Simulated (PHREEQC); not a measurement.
Part of a PHREEQC output (ion-association model, wateq4f.dat) (species under 1e-09 mol/kgw left out):

```
Initial solution 1.

-----------------------------Solution composition------------------------------

	Elements           Molality       Moles

	Cl                1.100e-01   1.100e-01
	Li                2.000e-04   2.000e-04
	Mg                3.400e-05   3.400e-05
	S(6)              1.340e-04   1.340e-04

----------------------------Description of solution----------------------------

                                       pH  =   1.044      Charge balance
                                       pe  =   4.000
                        Activity of water  =   0.996
                 Ionic strength (mol/kgw)  =   1.102e-01
                       Mass of water (kg)  =   1.000e+00
                 Total alkalinity (eq/kg)  =  -1.100e-01
                       Temperature (°C)  =  25.00
                  Electrical balance (eq)  =   4.424e-17
 Percent error, 100*(Cat-|An|)/(Cat+|An|)  =   0.00
                               Iterations  =   9
                                  Total H  = 1.111224e+02
                                  Total O  = 5.550675e+01

----------------------------Distribution of species----------------------------

                                               Log       Log       Log    mole V
   Species          Molality    Activity  Molality  Activity     Gamma  cm³/mol

   H+              1.099e-01   9.026e-02    -0.959    -1.044    -0.085      0.00
   H2O             5.551e+01   9.963e-01     1.744    -0.002     0.000     18.07
Cl            1.100e-01
   Cl-             1.100e-01   8.327e-02    -0.959    -1.080    -0.121     (0)
Li            2.000e-04
   Li+             2.000e-04   1.580e-04    -3.699    -3.801    -0.102     (0)
   LiSO4-          8.391e-09   6.520e-09    -8.076    -8.186    -0.110     (0)
Mg            3.400e-05
   Mg+2            3.397e-05   1.348e-05    -4.469    -4.870    -0.401     (0)
   MgSO4           2.913e-08   2.988e-08    -7.536    -7.525     0.011     (0)
S(6)          1.340e-04
   HSO4-           1.078e-04   8.296e-05    -3.968    -4.081    -0.114     (0)
   SO4-2           2.620e-05   9.454e-06    -4.582    -5.024    -0.443     (0)
   MgSO4           2.913e-08   2.988e-08    -7.536    -7.525     0.011     (0)
   LiSO4-          8.391e-09   6.520e-09    -8.076    -8.186    -0.110     (0)

------------------------------Saturation indices-------------------------------

  Phase               SI** log IAP   log K(298 K,   1 atm)

  Brucite         -19.62     -2.78   16.84  Mg(OH)2
  Epsomite         -7.77     -9.91   -2.14  MgSO4:7H2O
  H2(g)           -10.09    -13.24   -3.15  H2
  H2O(g)           -1.51     -0.00    1.51  H2O
  O2(g)           -63.01    -65.91   -2.89  O2

**For a gas, SI = log10(fugacity). Fugacity = pressure * phi / 1 atm.
  For ideal gases, phi = 1.
```

Q: What share of the S does its main species hold, and what mean charge does dissolved S carry?

A: HSO4- holds 80 % of the S; over all its species the charge per S is -1.20.

Precipitation was switched off in this run. Rows of some solids may be left out of the saturation table. The pe isn't typed and stays at its default of 4, so the indices of metals, sulfur and redox gases mean little.
